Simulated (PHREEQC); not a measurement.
Part of a PHREEQC output (ion-association model, phreeqc.dat) (species under 1e-09 mol/kgw left out):

```
Initial solution 1.

-----------------------------Solution composition------------------------------

	Elements           Molality       Moles

	Cl                3.001e-01   3.001e-01
	Na                6.006e-02   6.006e-02
	S(-2)             6.000e-02   6.000e-02
	Zn                1.500e-01   1.500e-01

----------------------------Description of solution----------------------------

                                       pH  =   4.731      Charge balance
                                       pe  =   4.000
    Specific Conductance (µS/cm,  71°C)  = 41969
                        Density (g/cm³)  =   0.99689
                               Volume (L)  =   1.02700
                        Activity of water  =   0.993
                 Ionic strength (mol/kgw)  =   2.942e-01
                       Mass of water (kg)  =   1.000e+00
                 Total alkalinity (eq/kg)  =   6.000e-02
                       Temperature (°C)  =  71.00
                  Electrical balance (eq)  =   3.735e-13
 Percent error, 100*(Cat-|An|)/(Cat+|An|)  =   0.00
                               Iterations  =   9
                                  Total H  = 1.110725e+02
                                  Total O  = 5.550624e+01

----------------------------Distribution of species----------------------------

                                               Log       Log       Log    mole V
   Species          Molality    Activity  Molality  Activity     Gamma  cm³/mol

   H+              2.421e-05   1.859e-05    -4.616    -4.731    -0.115      0.00
   OH-             1.388e-08   9.060e-09    -7.858    -8.043    -0.185     -3.21
   H2O             5.551e+01   9.925e-01     1.744    -0.003     0.000     18.44
Cl            3.001e-01
   Cl-             2.293e-01   1.524e-01    -0.640    -0.817    -0.177     18.43
   ZnCl+           5.040e-02   3.365e-02    -1.298    -1.473    -0.175     11.93
   ZnCl2           5.889e-03   6.302e-03    -2.230    -2.201     0.029     47.80
   ZnCl3-          2.049e-03   1.368e-03    -2.688    -2.864    -0.175     17.28
   ZnCl4-2         6.176e-04   1.433e-04    -3.209    -3.844    -0.635    151.68
   ZnOHCl          3.564e-06   3.814e-06    -5.448    -5.419     0.029     (0)
Na            6.006e-02
   Na+             6.006e-02   4.254e-02    -1.221    -1.371    -0.150      0.52
S(-2)         6.000e-02
   Zn(HS)2         3.000e-02   3.210e-02    -1.523    -1.493     0.029     (0)
   H2S             3.287e-06   3.517e-06    -5.483    -5.454     0.029     37.27
   HS-             7.815e-08   5.102e-08    -7.107    -7.292    -0.185     21.67
   Zn(HS)3-        3.324e-08   2.368e-08    -7.478    -7.626    -0.147     (0)
Zn            1.500e-01
   Zn+2            6.102e-02   1.416e-02    -1.215    -1.849    -0.635    -26.48
   ZnCl+           5.040e-02   3.365e-02    -1.298    -1.473    -0.175     11.93
   Zn(HS)2         3.000e-02   3.210e-02    -1.523    -1.493     0.029     (0)
   ZnCl2           5.889e-03   6.302e-03    -2.230    -2.201     0.029     47.80
   ZnCl3-          2.049e-03   1.368e-03    -2.688    -2.864    -0.175     17.28
   ZnCl4-2         6.176e-04   1.433e-04    -3.209    -3.844    -0.635    151.68
   ZnOH+           2.392e-05   1.704e-05    -4.621    -4.769    -0.147     (0)
   ZnOHCl          3.564e-06   3.814e-06    -5.448    -5.419     0.029     (0)
   Zn(HS)3-        3.324e-08   2.368e-08    -7.478    -7.626    -0.147     (0)

------------------------------Saturation indices-------------------------------

  Phase               SI** log IAP   log K(344 K,   1 atm)

  H2(g)           -17.65    -20.78   -3.14  H2
  H2O(g)           -0.50     -0.00    0.50  H2O
  H2S(g)           -4.09    -12.02   -7.93  H2S
  Halite           -3.79     -2.19    1.60  NaCl
  O2(g)           -34.87    -37.96   -3.09  O2
  Sphalerite        6.40     -4.41  -10.81  ZnS
  Sulfur            8.06     12.01    3.95  S
  Zn(OH)2(e)       -3.89      7.61   11.50  Zn(OH)2

**For a gas, SI = log10(fugacity). Fugacity = pressure * phi / 1 atm.
  For ideal gases, phi = 1.
```

Question: What share of the Zn does its main species hold, and what mean charge does dissolved Zn carry?

Answer: Zn+2 holds 41 % of the Zn; over all its species the charge per Zn is 1.13.

No solid was allowed to form. Saturation is exceeded, for instance for Sphalerite (slow to form); the values hold only as long as no solid forms. Complexes and solids missing from the database can't appear. Away from 25 °C the constants follow the database's enthalpies or fits; those with neither stay at their 25 °C values. Rows of some solids may be left out of the saturation table. The pe isn't typed and stays at its default of 4, so the indices of metals, sulfur and redox gases mean little. The printed conductance leaves out ions that have no diffusion coefficient in the database. Solids whose constants lack an enthalpy keep their 25 °C log K in the table.
